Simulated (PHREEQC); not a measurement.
# Ultrapure water in contact with air or piping: an equilibrium model

Model water analysis in mg/L, 25 °C, pH 5.76, pe 8.1: Na 0.00785; K 0.0134; Ca 0.0222; Mg 0.00293; Cl 0.00431; S(6) as SO4 0.0438; Alkalinity as HCO3 0.059; Cu(2) 0.00297; N(5) as NO3 9.44e-05; Pb 0.00279.

Valence states are taken as typed.

Model: ion-association model, phreeqc.dat, run in PHREEQC.

Question: Give the saturation index SI = log(IAP/K) of Pb(OH)2 (Pb(OH)2), Cerussite (PbCO3), before anything precipitates. Which could form?

Answer: Pb(OH)2 -4.51; Cerussite -4.89. All of them are undersaturated.
